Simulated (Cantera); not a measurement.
Cantera run:

```python
import numpy as np
import cantera as ct

gas_names = """
    O2 H2O
""".split()
cond_names = """
    Fe(a) FeO(s) Fe(OH)2(s) Fe(OH)3(s) Fe2O3(s) Fe3O4(s)
""".split()


def load(file, names, dense=False):
    # The tables refer to 1 bar. Condensed volumes are neglected.
    table = {s.name: s for s in ct.Species.list_from_file(file)}
    out = []
    for n in names:
        d = dict(table[n].input_data)
        d["thermo"] = dict(d["thermo"], **{"reference-pressure": 1e5})
        if dense:
            d["equation-of-state"] = {"model": "constant-volume", "density": "1e6 g/cm^3"}
        out.append(ct.Species.from_dict(d))
    return out


species = {s.name: s for s in load("nasa_gas.yaml", gas_names) + load("nasa_condensed.yaml", cond_names)}
T = 650
g = {n: (s.thermo.h(T) - T * s.thermo.s(T)) / (ct.gas_constant * T * np.log(10)) for n, s in species.items()}
valid = cond_names  # the entries whose range holds T


def stable(la, lb):
    # potentials (over RT ln 10) of the two non-metals from log10 p(O2) and log10 p(H2O) in bar
    mu = {}
    mu["O"] = (g["O2"] + la) / 2
    mu["H"] = (g["H2O"] + lb - 1 * mu["O"]) / 2
    cost = {}
    for n in valid:
        c = species[n].composition
        cost[n] = (g[n] - sum(c.get(e, 0) * m for e, m in mu.items())) / c["Fe"]
    return min(cost, key=cost.get)


results = []
for lb in [1, -1.7, -4.3, -7, -9.7, -12.3, -15, -17.7, -20.3, -23]:
    row = [stable(la, lb) for la in [-29, -26.9, -24.7, -22.6, -20.4, -18.3, -16.1, -14, -11.9, -9.7, -7.6, -5.4, -3.3, -1.1, 1]]
    results.append(row)
    print(f"{lb:6.1f}  " + " ".join(f"{valid.index(n):x}" for n in row))
print("key: " + ", ".join(f"{i:x} {n}" for i, n in enumerate(valid)))
```

Result:

```
   1.0  5 5 5 4 4 4 4 4 4 4 4 4 4 4 4
  -1.7  5 5 5 4 4 4 4 4 4 4 4 4 4 4 4
  -4.3  5 5 5 4 4 4 4 4 4 4 4 4 4 4 4
  -7.0  5 5 5 4 4 4 4 4 4 4 4 4 4 4 4
  -9.7  5 5 5 4 4 4 4 4 4 4 4 4 4 4 4
 -12.3  5 5 5 4 4 4 4 4 4 4 4 4 4 4 4
 -15.0  5 5 5 4 4 4 4 4 4 4 4 4 4 4 4
 -17.7  5 5 5 4 4 4 4 4 4 4 4 4 4 4 4
 -20.3  5 5 5 4 4 4 4 4 4 4 4 4 4 4 4
 -23.0  5 5 5 4 4 4 4 4 4 4 4 4 4 4 4
key: 0 Fe(a), 1 FeO(s), 2 Fe(OH)2(s), 3 Fe(OH)3(s), 4 Fe2O3(s), 5 Fe3O4(s)
```

Standard-state values (1 bar) from the NASA 1993 polynomials, evaluated with Cantera. FeO: taken at fixed stoichiometry.
